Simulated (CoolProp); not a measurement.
A single-stage vapour-compression cycle with the fluid: evaporating at 278.15 K (dew point), condensing at 307.15 K (bubble point), superheat 5 K, subcooling 5 K, compressor efficiency 0.85, no pressure losses. The same conditions are run with several fluids, on thermodynamics alone (safety and materials aside).

Values from CoolProp's reference Helmholtz-energy equation of state of each fluid (diethyl ether: Thol 2014; R1233zd(E): Akasaka 2022; acetone: Lemmon 2006; dimethyl ether: Wu 2011; R124: de Vries 1995; trans-2-butene: Lemmon 2005).

```tsv
fluid	cooling COP	pressure ratio	discharge temperature (K)	refrigerating effect (kJ/kg)	volumetric capacity (kJ/m³)
diethyl ether	7.62	?	312.3	335	335
R1233zd(E)	7.61	?	315.6	?	603
acetone	7.69	3.71	334.8	509	?
dimethyl ether	7.47	2.40	?	?	2530
R124	7.42	2.55	313.8	?	1630
trans-2-butene	7.59	2.61	?	354	1040
```

Task: What belongs in the gaps?

Result: 
- diethyl ether, pressure ratio: 3.20
- R1233zd(E), pressure ratio: 2.96
- R1233zd(E), refrigerating effect (kJ/kg): 176
- acetone, volumetric capacity (kJ/m³): 153
- dimethyl ether, discharge temperature (K): 324.3
- dimethyl ether, refrigerating effect (kJ/kg): 379
- R124, refrigerating effect (kJ/kg): 134
- trans-2-butene, discharge temperature (K): 316.9
